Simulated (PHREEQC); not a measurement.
Part of a PHREEQC output (ion-association model, wateq4f.dat) (species under 1e-09 mol/kgw left out):

```
Initial solution 1.

-----------------------------Solution composition------------------------------

	Elements           Molality       Moles

	F                 1.287e-02   1.287e-02
	N(-3)             4.410e-03   4.410e-03
	Si                2.100e-03   2.100e-03

----------------------------Description of solution----------------------------

                                       pH  =   3.452      Charge balance
                                       pe  =   4.000
                        Activity of water  =   1.000
                 Ionic strength (mol/kgw)  =   5.377e-03
                       Mass of water (kg)  =   1.000e+00
                 Total alkalinity (eq/kg)  =  -8.456e-03
                       Temperature (°C)  =  85.00
                  Electrical balance (eq)  =   4.437e-12
 Percent error, 100*(Cat-|An|)/(Cat+|An|)  =   0.00
                               Iterations  =  16
                                  Total H  = 1.110423e+02
                                  Total O  = 5.551228e+01

----------------------------Distribution of species----------------------------

                                               Log       Log       Log    mole V
   Species          Molality    Activity  Molality  Activity     Gamma  cm³/mol

   H+              3.825e-04   3.532e-04    -3.417    -3.452    -0.035      0.00
   H2O             5.551e+01   9.997e-01     1.744    -0.000     0.000     18.60
F             1.287e-02
   HF              5.636e-03   5.643e-03    -2.249    -2.248     0.001     (0)
   F-              3.539e-03   3.235e-03    -2.451    -2.490    -0.039     (0)
   SiF6-2          5.846e-04   4.131e-04    -3.233    -3.384    -0.151     (0)
   HF2-            8.422e-05   7.699e-05    -4.075    -4.114    -0.039     (0)
   H2F2            7.641e-06   7.651e-06    -5.117    -5.116     0.001     (0)
N(-3)         4.410e-03
   NH4+            4.410e-03   4.035e-03    -2.356    -2.394    -0.039     (0)
   NH3             2.156e-07   2.156e-07    -6.666    -6.666     0.000     (0)
Si            2.100e-03
   H4SiO4          1.515e-03   1.517e-03    -2.819    -2.819     0.001     (0)
   SiF6-2          5.846e-04   4.131e-04    -3.233    -3.384    -0.151     (0)
   H3SiO4-         2.987e-09   2.733e-09    -8.525    -8.563    -0.039     (0)

------------------------------Saturation indices-------------------------------

  Phase               SI** log IAP   log K(358 K,   1 atm)

  Chalcedony        0.15     -2.82   -2.97  SiO2
  Cristobalite      0.09     -2.82   -2.91  SiO2
  H2(g)           -14.90    -18.27   -3.37  H2
  H2O(g)           -0.22     -0.00    0.22  H2O
  NH3(g)           -7.43     -6.67    0.77  NH3
  O2(g)           -36.61    -39.72   -3.11  O2
  Quartz            0.43     -2.82   -3.24  SiO2
  Silicagel        -0.35     -2.82   -2.47  SiO2
  SiO2(a)          -0.52     -2.82   -2.30  SiO2

**For a gas, SI = log10(fugacity). Fugacity = pressure * phi / 1 atm.
  For ideal gases, phi = 1.
```

Q: What share of the Si does its main species hold, and what mean charge does dissolved Si carry?

A: H4SiO4 holds 72 % of the Si; over all its species the charge per Si is -0.56.

No solid was allowed to form. Saturation is exceeded, for instance for Quartz (slow to form), Chalcedony (slow to form); the values hold only as long as no solid forms. Complexes and solids missing from the database can't appear. Constants without temperature data keep their 25 °C values here. SiF6-2 is the database's only silicon fluoride. Rows of some solids may be left out of the saturation table. The pe isn't typed and stays at its default of 4, so the indices of metals, sulfur and redox gases mean little. Solids whose constants lack an enthalpy keep their 25 °C log K in the table.
